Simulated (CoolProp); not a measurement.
A simple Rankine cycle with R1234yf: condensing at 317.15 K, boiler at 2.72 MPa, turbine inlet 362 K, turbine efficiency 0.75, pump efficiency 0.7, no recuperator. Each further row changes one setting.

Values from CoolProp's reference Helmholtz-energy equation of state, Lemmon 2022.

```
case                             thermal efficiency (%)  net work (kJ/kg)  heat in (kJ/kg)  turbine exit temperature (K)  volume ratio over the turbine
-------------------------------  ----------------------  ----------------  ---------------  ----------------------------  -----------------------------
as stated                                           6.1              8.92              147                         325.0                           2.97
turbine inlet 382 K                                 6.3              11.3              178                         350.9                            ___
condensing temperature 309.15 K                     ___              11.5              ___                         318.6                            ___
boiler pressure 1.9 MPa                             4.1              6.87              167                         344.5                           1.79
turbine efficiency 0.65                             ___              7.43              147                         326.3                           3.00
```

Q: Fill in the missing entries.

A: 
- turbine inlet 382 K, volume ratio over the turbine: 2.70
- condensing temperature 309.15 K, thermal efficiency (%): 7.3
- condensing temperature 309.15 K, heat in (kJ/kg): 158
- condensing temperature 309.15 K, volume ratio over the turbine: 3.72
- turbine efficiency 0.65, thermal efficiency (%): 5.1
